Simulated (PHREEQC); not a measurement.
PHREEQC input (ion-association model, phreeqc.dat):

```
SOLUTION 1
  temp 25
  units mmol/kgw
  pH 7 charge
  C(4) 15
  Na 30.26
  Cl 0.26
END
USE solution 1
INCREMENTAL_REACTIONS true
KINETICS 1
  Pyrite
    -m0 1.8
    -parms 1 0.67 0.5 -0.11
  -steps 70000 41000 65000 103000 163000 258000 410000 650000 1.03e+06 1.63e+06 2.58e+06 4.1e+06 6.5e+06 1.03e+07 1.63e+07 2.58e+07
  -cvode true
EQUILIBRIUM_PHASES 1
  O2(g) -0.68 10
SELECTED_OUTPUT 1
  -reset false
  -pH true
  -pe true
  -ionic_strength true
  -water true
  -kinetic_reactants Pyrite
  -totals C Cl Fe Na S C(-4) C(4) Fe(2) Fe(3) S(-2)
    S(6)
  -molalities H+ Na+ Fe+2 Cl- CO3-2 SO4-2 OH- O2 HCO3- CO2
    (CO2)2 HSO4- S-2 HS- H2S NaOH NaCO3- NaHCO3 NaSO4- FeOH+
    Fe(OH)3- FeCl+ FeCO3 FeHCO3+ FeSO4 FeHSO4+ Fe(HS)2 Fe(HS)3- Fe+3 FeOH+2
    Fe(OH)2+ Fe(OH)3 Fe(OH)4- Fe(OH)2 Fe2(OH)2+4 Fe3(OH)4+5 FeCl+2 FeCl2+ FeCl3 FeSO4+
    FeHSO4+2 Fe(SO4)2-
  -saturation_indices Pyrite Hematite Halite
PRINT
  -reset false
END
```

Selected output (columns that matter, 16 of 16 rows; time (s) added in front):

```
time (s)	pH	mu	C	Cl	Fe	Na	S	m_H+	m_Na+	si_Pyrite	si_Hematite	si_Halite	k_Pyrite	dk_Pyrite
70000	9.8487	0.03678	0.015002	0.00026003	0.0018006	0.030264	0.0036012	1.6356e-10	0.02861	-246.66	21.771	-6.8522	1.7982	-0.0018004
111000	9.3085	0.03613	0.015003	0.00026005	0.0026673	0.030265	0.0053346	5.6699e-10	0.029211	-243.56	22.974	-6.8421	1.7973	-0.00086646
176000	7.9952	0.036978	0.015003	0.00026005	0.0037729	0.030266	0.0075457	1.1676e-08	0.029547	-237.43	24.131	-6.8385	1.7962	-0.0011052
279000	6.96	0.041328	0.015003	0.00026005	0.0050045	0.030266	0.010009	1.2729e-07	0.029454	-233.17	23.919	-6.8466	1.795	-0.0012314
442000	6.4022	0.047001	0.015003	0.00026005	0.0066387	0.030266	0.013277	4.6257e-07	0.029315	-230.97	23.43	-6.8567	1.7934	-0.0016339
700000	5.6818	0.054543	0.015003	0.00026004	0.0088566	0.030265	0.017713	2.4472e-06	0.029143	-228.4	22.382	-6.8689	1.7911	-0.0022177
1.11e+06	4.509	0.083019	0.015002	0.00026004	0.011552	0.030264	0.023104	3.7186e-05	0.029028	-224.96	19.654	-6.8994	1.7884	-0.0026955
1.76e+06	3.745	0.10453	0.015002	0.00026003	0.014888	0.030264	0.029776	0.0002184	0.028956	-223.12	17.099	-6.9175	1.7851	-0.0033358
2.79e+06	3.3452	0.10462	0.015001	0.00026002	0.019473	0.030263	0.038946	0.00054847	0.028901	-222.22	15.639	-6.9195	1.7805	-0.0045848
4.42e+06	3.0144	0.098879	0.015001	0.00026001	0.026111	0.030262	0.052223	0.0011715	0.02885	-221.56	14.243	-6.9177	1.7739	-0.0066389
7e+06	2.5487	0.09985	0.015001	0.00026002	0.035604	0.030262	0.071207	0.0034249	0.028793	-220.87	11.832	-6.921	1.7644	-0.0094916
1.11e+07	2.1536	0.12083	0.015002	0.00026004	0.048957	0.030265	0.097913	0.0085866	0.028699	-220.31	9.6688	-6.9379	1.7511	-0.013347
1.76e+07	1.8967	0.15567	0.015005	0.00026009	0.068312	0.03027	0.13662	0.01571	0.028572	-219.9	8.2957	-6.9604	1.7317	-0.01934
2.79e+07	1.7021	0.20809	0.015009	0.00026015	0.096877	0.030278	0.19375	0.024945	0.028409	-219.54	7.281	-6.9865	1.7032	-0.028531
4.42e+07	1.5408	0.28625	0.015015	0.00026025	0.13916	0.030289	0.27832	0.036722	0.0282	-219.21	6.4528	-7.0152	1.661	-0.042203
7e+07	1.3985	0.40167	0.015023	0.0002604	0.20149	0.030306	0.40297	0.05176	0.02793	-218.89	5.7273	-7.0446	1.5988	-0.062155
```

Along this series the solution becomes supersaturated in solids that the run did not let form, among them Hematite.
